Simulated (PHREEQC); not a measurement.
Part of a PHREEQC output (ion-association model, phreeqc.dat) (species under 1e-09 mol/kgw left out):

```
Initial solution 1.

-----------------------------Solution composition------------------------------

	Elements           Molality       Moles

	C(4)              2.500e-03   2.500e-03
	Cl                1.900e-03   1.900e-03
	K                 2.500e-03   2.500e-03
	Na                2.280e-03   2.280e-03
	P                 1.900e-04   1.900e-04

----------------------------Description of solution----------------------------

                                       pH  =   8.001      Charge balance
                                       pe  =   4.000
    Specific Conductance (µS/cm,  85°C)  = 1453
                        Density (g/cm³)  =   0.96887
                               Volume (L)  =   1.03253
                        Activity of water  =   1.000
                 Ionic strength (mol/kgw)  =   4.964e-03
                       Mass of water (kg)  =   1.000e+00
                 Total alkalinity (eq/kg)  =   2.690e-03
                       Total CO2 (mol/kg)  =   2.500e-03
                       Temperature (°C)  =  85.00
                  Electrical balance (eq)  =   2.372e-14
 Percent error, 100*(Cat-|An|)/(Cat+|An|)  =   0.00
                               Iterations  =   6
                                  Total H  = 1.110151e+02
                                  Total O  = 5.551446e+01

----------------------------Distribution of species----------------------------

                                               Log       Log       Log    mole V
   Species          Molality    Activity  Molality  Activity     Gamma  cm³/mol

   OH-             3.497e-05   3.207e-05    -4.456    -4.494    -0.038     -4.85
   H+              1.079e-08   9.985e-09    -7.967    -8.001    -0.034      0.00
   H2O             5.551e+01   9.998e-01     1.744    -0.000     0.000     18.60
C(4)          2.500e-03
   HCO3-           2.416e-03   2.223e-03    -2.617    -2.653    -0.036     25.43
   CO2             5.045e-05   5.051e-05    -4.297    -4.297     0.000     37.74
   CO3-2           2.307e-05   1.655e-05    -4.637    -4.781    -0.144     -9.97
   NaCO3-          8.693e-06   7.979e-06    -5.061    -5.098    -0.037     -1.30
   NaHCO3          1.962e-06   1.965e-06    -5.707    -5.707     0.000      1.80
Cl            1.900e-03
   Cl-             1.900e-03   1.743e-03    -2.721    -2.759    -0.037     17.17
K             2.500e-03
   K+              2.499e-03   2.293e-03    -2.602    -2.640    -0.038     10.02
   KHPO4-          5.994e-07   5.516e-07    -6.222    -6.258    -0.036     35.14
Na            2.280e-03
   Na+             2.269e-03   2.085e-03    -2.644    -2.681    -0.037      0.20
   NaCO3-          8.693e-06   7.979e-06    -5.061    -5.098    -0.037     -1.30
   NaHCO3          1.962e-06   1.965e-06    -5.707    -5.707     0.000      1.80
   NaHPO4-         5.451e-07   5.017e-07    -6.264    -6.300    -0.036     32.30
P             1.900e-04
   HPO4-2          1.725e-04   1.234e-04    -3.763    -3.909    -0.146      2.36
   H2PO4-          1.630e-05   1.500e-05    -4.788    -4.824    -0.036     31.15
   KHPO4-          5.994e-07   5.516e-07    -6.222    -6.258    -0.036     35.14
   NaHPO4-         5.451e-07   5.017e-07    -6.264    -6.300    -0.036     32.30
   PO4-3           3.266e-08   1.512e-08    -7.486    -7.821    -0.335    -31.50

------------------------------Saturation indices-------------------------------

  Phase               SI** log IAP   log K(358 K,   1 atm)

  CO2(g)           -2.37     -4.30   -1.92  CO2
  H2(g)           -24.24    -27.37   -3.12  H2
  H2O(g)           -0.25     -0.00    0.25  H2O
  Halite           -7.05     -5.44    1.61  NaCl
  O2(g)           -18.42    -21.53   -3.11  O2
  Sylvite          -6.55     -5.40    1.15  KCl

**For a gas, SI = log10(fugacity). Fugacity = pressure * phi / 1 atm.
  For ideal gases, phi = 1.
```

### Question
What share of the P does its main species hold, and what mean charge does dissolved P carry?

### Answer
HPO4-2 holds 91 % of the P; over all its species the charge per P is -1.91.

Precipitation was switched off in this run. At this temperature some constants are extrapolated from 25 °C, and those without enthalpy data are left unchanged. Rows of some solids may be left out of the saturation table. The pe isn't typed and stays at its default of 4, so the indices of metals, sulfur and redox gases mean little. Solids whose constants lack an enthalpy keep their 25 °C log K in the table.
